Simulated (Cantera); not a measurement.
**Roasting and sulfation: Fe2O3 + H2S + N2 + SO2**

Feed: 1 mol Fe2O3, 0.81 mol H2S, 1.5 mol N2, a varied amount of SO2, equilibrated at 10.0 mbar.

Equilibrium computed with Cantera from the NASA thermochemical tables; the gas is ideal and each condensed phase is pure. Candidate condensed phases: Fe, FeO, Fe(OH)2, Fe(OH)3, FeS, FeSO4, FeS2, Fe2O3, Fe2(SO4)3, Fe3O4, H2O, H2SO4, S; 38 gas species. Metal and sulfide melt together well below either melting point, which pure phases cannot show. Mutual solubility and eutectic melting of coexisting phases are not modelled. The tables' stoichiometric FeO is somewhat more stable than real wüstite, so its field is too wide. FeO, FeS: taken at fixed stoichiometry. Rates play no part.

Problem. Map the stable condensed phases over T = 652, 702, 752, 802, 852, 902, 952, 1002, 1052, 1102, 1152, 1202, 1252 °C and n(SO2) in mol = 0.24, 0.37, 0.49, 0.62, 0.74, 0.87, 1, 1.1, 1.2, 1.4, 1.5.

Solution. 
```
T in °C \ n(SO2) in mol
         0.24 0.37 0.49 0.62 0.74 0.87    1  1.1  1.2  1.4  1.5
   1252     A    A    A    A    A    A    A    A    A    A    A
   1202     A    A    A    A    A    A    A    A    A    A    A
   1152     A    A    A    A    A    A    A    A    A    A    A
   1102     B    B    A    A    A    A    A    A    A    A    A
   1052     B    B    B    B    A    A    A    A    A    A    A
   1002     B    B    B    B    B    B    B    B    A    A    A
    952     B    B    B    B    B    B    B    C    C    D    D
    902     D    D    D    D    D    D    D    D    D    D    D
    852     D    D    D    D    D    D    D    D    D    D    D
    802     D    D    D    D    D    D    D    D    D    D    D
    752     D    D    D    D    D    D    D    D    D    D    D
    702     D    D    D    D    D    D    D    D    D    D    D
    652     D    D    D    D    D    D    D    D    D    D    D
```
A: FeO; B: FeO + FeS; C: FeO + FeS + Fe3O4; D: FeS + Fe3O4.
